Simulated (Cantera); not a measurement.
## Counterflow diffusion flame

A counterflow diffusion flame at 260000 Pa, nozzles 20 mm apart: fuel side C2H6 = 1 (molar parts) at 375 K, oxidiser side O2 : N2 = 0.27 : 0.73 (molar parts) at 723 K, fuel mass flux 1.1 times the oxidiser's; mixture-averaged transport, no radiation.

Computed with Cantera and GRI-Mech 3.0 (53 species, 325 reactions). GRI-Mech 3.0 has no aromatics or soot, which form on the fuel side of real flames. The maximum strain rate includes the flame's own expansion and is several times the mean.

```json
[
 {"oxidiser flux (kg/m²/s)": "0.65", "max strain (1/s)": "255", "mean strain (1/s)": "40.1", "T max (K)": "2576", "peak x OH": "0.0146", "peak x H": "0.00483", "peak x NO": "0.00154", "peak x CO": "0.111", "peak x C2H2": "0.0574"},
 {"oxidiser flux (kg/m²/s)": "0.95", "max strain (1/s)": "366", "mean strain (1/s)": "58.6", "T max (K)": "2554", "peak x OH": "0.0147", "peak x H": "0.00504", "peak x NO": "0.00122", "peak x CO": "0.108", "peak x C2H2": "0.0568"},
 {"oxidiser flux (kg/m²/s)": "1.4", "max strain (1/s)": "530", "mean strain (1/s)": "86.3", "T max (K)": "2526", "peak x OH": "0.0149", "peak x H": "0.00527", "peak x NO": "0.000992", "peak x CO": "0.105", "peak x C2H2": "0.0558"},
 {"oxidiser flux (kg/m²/s)": "2", "max strain (1/s)": "745", "mean strain (1/s)": "123", "T max (K)": "2500", "peak x OH": "0.0151", "peak x H": "0.00555", "peak x NO": "0.000844", "peak x CO": "0.103", "peak x C2H2": "0.0547"},
 {"oxidiser flux (kg/m²/s)": "2.9", "max strain (1/s)": "1060", "mean strain (1/s)": "179", "T max (K)": "2472", "peak x OH": "0.0153", "peak x H": "0.00591", "peak x NO": "0.000727", "peak x CO": "0.101", "peak x C2H2": "0.0533"},
 {"oxidiser flux (kg/m²/s)": "4.3", "max strain (1/s)": "1540", "mean strain (1/s)": "265", "T max (K)": "2441", "peak x OH": "0.0155", "peak x H": "0.00630", "peak x NO": "0.000625", "peak x CO": "0.0991", "peak x C2H2": "0.0515"},
 {"oxidiser flux (kg/m²/s)": "6.2", "max strain (1/s)": "2180", "mean strain (1/s)": "382", "T max (K)": "2413", "peak x OH": "0.0155", "peak x H": "0.00668", "peak x NO": "0.000543", "peak x CO": "0.0974", "peak x C2H2": "0.0496"}
]
```
x: mole fraction; the columns are a selection and need not sum to one.
